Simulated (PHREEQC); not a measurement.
PHREEQC input (ion-association model, phreeqc.dat):

```
SOLUTION 1
  temp 74
  units mol/kgw
  pH 7 charge
  Cl 0.2
  Ca 0.1
  Sr 5e-05
  S(6) 0.00024
END
```

Output (species under 1e-10 mol/kgw left out):

```
Initial solution 1.

-----------------------------Solution composition------------------------------

	Elements           Molality       Moles

	Ca                1.000e-01   1.000e-01
	Cl                2.000e-01   2.000e-01
	S(6)              2.400e-04   2.400e-04
	Sr                5.000e-05   5.000e-05

----------------------------Description of solution----------------------------

                                       pH  =   3.541      Charge balance
                                       pe  =   4.000
    Specific Conductance (µS/cm,  74°C)  = 41489
                        Density (g/cm³)  =   0.98440
                               Volume (L)  =   1.02715
                        Activity of water  =   0.995
                 Ionic strength (mol/kgw)  =   3.002e-01
                       Mass of water (kg)  =   1.000e+00
                 Total alkalinity (eq/kg)  =  -3.800e-04
                       Temperature (°C)  =  74.00
                  Electrical balance (eq)  =   1.063e-13
 Percent error, 100*(Cat-|An|)/(Cat+|An|)  =   0.00
                               Iterations  =   7
                                  Total H  = 1.110128e+02
                                  Total O  = 5.550718e+01

----------------------------Distribution of species----------------------------

                                               Log       Log       Log    mole V
   Species          Molality    Activity  Molality  Activity     Gamma  cm³/mol

   H+              3.759e-04   2.879e-04    -3.425    -3.541    -0.116      0.00
   OH-             1.042e-09   6.768e-10    -8.982    -9.170    -0.187     -3.28
   H2O             5.551e+01   9.949e-01     1.744    -0.002     0.000     18.47
Ca            1.000e-01
   Ca+2            9.987e-02   2.554e-02    -1.001    -1.593    -0.592    -17.07
   CaSO4           1.328e-04   1.423e-04    -3.877    -3.847     0.030      8.58
   CaHSO4+         9.562e-07   6.790e-07    -6.019    -6.168    -0.149     (0)
Cl            2.000e-01
   Cl-             2.000e-01   1.322e-01    -0.699    -0.879    -0.180     18.34
S(6)          2.400e-04
   CaSO4           1.328e-04   1.423e-04    -3.877    -3.847     0.030      8.58
   SO4-2           1.030e-04   2.286e-05    -3.987    -4.641    -0.654     18.52
   HSO4-           3.114e-06   2.212e-06    -5.507    -5.655    -0.149     42.07
   CaHSO4+         9.562e-07   6.790e-07    -6.019    -6.168    -0.149     (0)
   SrSO4           8.763e-08   9.390e-08    -7.057    -7.027     0.030     25.32
Sr            5.000e-05
   Sr+2            4.991e-05   1.283e-05    -4.302    -4.892    -0.590    -17.51
   SrSO4           8.763e-08   9.390e-08    -7.057    -7.027     0.030     25.32

------------------------------Saturation indices-------------------------------

  Phase               SI** log IAP   log K(347 K,   1 atm)

  Celestite        -2.57     -9.53   -6.96  SrSO4
  Gypsum           -1.53     -6.24   -4.71  CaSO4:2H2O
  H2(g)           -15.28    -18.41   -3.13  H2
  H2O(g)           -0.44     -0.00    0.44  H2O
  O2(g)           -38.88    -41.98   -3.10  O2

**For a gas, SI = log10(fugacity). Fugacity = pressure * phi / 1 atm.
  For ideal gases, phi = 1.
```

No solid was allowed to form. Species that the database lacks are ignored. Constants without temperature data keep their 25 °C values here. Rows of some solids may be left out of the saturation table. The pe isn't typed and stays at its default of 4, so the indices of metals, sulfur and redox gases mean little. Solids whose constants lack an enthalpy keep their 25 °C log K in the table.
